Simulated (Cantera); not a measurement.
Standard-state values (1 bar) from the NASA 1993 polynomials, evaluated with Cantera. Values are per mole of reaction as written; species without (g) are pure solids or liquids, kept so even where they would boil at 1 bar.

3 KHF₂ + 2 N(g) → 2 NF₃(g) + 3 K(g) + 3 H(g), with ΔH° = 2506.0 kJ and ΔS° = 727.6 J/K at 300 K.

Q: How far is the shortcut ΔG° ≈ ΔH°(300 K) − T·ΔS°(300 K) from the full temperature-dependent value at 2473, 2498, 2523, 2548, 2573 K?

A: 
```tsv
T (K)	shortcut (kJ)	full (kJ)	difference (kJ)	difference in log10 K	condensed phases
2473	706.8	1130.5	-423.7	8.95	KHF₂(l)
2498	688.6	1118.6	-430.0	8.99	KHF₂(l)
2523	670.4	1106.7	-436.3	9.03	KHF₂(l)
2548	652.2	1094.7	-442.5	9.07	KHF₂(l)
2573	634.0	1082.8	-448.8	9.11	KHF₂(l)
```
The shortcut ignores heat capacities and the phase changes listed.
